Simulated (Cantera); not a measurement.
A closed system holds: 1 mol C₂H₅OH, 4 mol H₂O, 11 mol N₂, equilibrated at 2198 K and 10.0 mbar.

Cantera equilibrium calculation (NASA polynomials, part measured and part estimated; ideal gas, pure solids and liquids). Candidate condensed phases: C, C₆H₆, C₇H₈, C₈H₁₈, H₂O; 136 gas species. Rates play no part.

Base state: N₂ 0.542, H₂ 0.198, H₂O 0.134, CO 0.0874, H 0.0248, CO₂ 0.0112, OH 0.00233, O 0.000204 (mole fractions); condensed: gas only.

Question: What changes in the equilibrium state with this change: temperature from 2198 K to 1300 K?

Answer: 
| species | before | after |
|---|---|---|
| N₂ | 0.542 | 0.550 |
| H₂ | 0.198 | 0.224 |
| H₂O | 0.134 | 0.126 |
| H | 0.0248 | 5.24e-6 |
| CO₂ | 0.0112 | 0.0242 |
| CO | 0.0874 | 0.0758 |
| O | 0.000204 | <1e-9 |
| NO | 0.000174 | <1e-9 |
| OH | 0.00233 | 3.84e-8 |
| O₂ | 5.82e-5 | <1e-9 |

Question: What changes in the equilibrium state with this change: temperature from 2198 K to 1148.15 K?

Answer: 
| species | before | after |
|---|---|---|
| N₂ | 0.542 | 0.550 |
| H₂ | 0.198 | 0.230 |
| H₂O | 0.134 | 0.120 |
| H | 0.0248 | 3.45e-7 |
| CO₂ | 0.0112 | 0.0305 |
| CO | 0.0874 | 0.0695 |
| OH | 0.00233 | 1.07e-9 |
| O | 0.000204 | <1e-9 |
| NO | 0.000174 | <1e-9 |
